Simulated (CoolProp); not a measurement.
A single-stage vapour-compression cycle with the fluid: evaporating at 313.15 K (dew point), condensing at 361.15 K (bubble point), superheat 10 K, subcooling 8 K, compressor efficiency 0.7, no pressure losses. The same conditions are run with several fluids, on thermodynamics alone (safety and materials aside).

Model: reference Helmholtz-energy equation of state of each fluid (R123: Younglove 1994; diethyl ether: Thol 2014; n-perfluorohexane: Gao 2022; n-heptane: Span 2003; R365MFC: Lemmon 2016; ethanol: Schroeder 2014), in CoolProp.

```
fluid              cooling COP  pressure ratio  discharge temperature (K)  refrigerating effect (kJ/kg)  volumetric capacity (kJ/m³)
-----------------  -----------  --------------  -------------------------  ----------------------------  ---------------------------
R123                      3.96            3.85                      375.7                           129                         1200
diethyl ether             3.92            4.01                      368.8                           272                          967
n-perfluorohexane         3.37            4.75                      361.1                          53.6                          381
n-heptane                 3.99            6.00                      362.8                           278                          129
R365MFC                   3.85            4.32                      363.6                           141                          812
ethanol                   4.14            8.17                      440.1                           809                          250
```

The compression ends wet for: n-perfluorohexane.
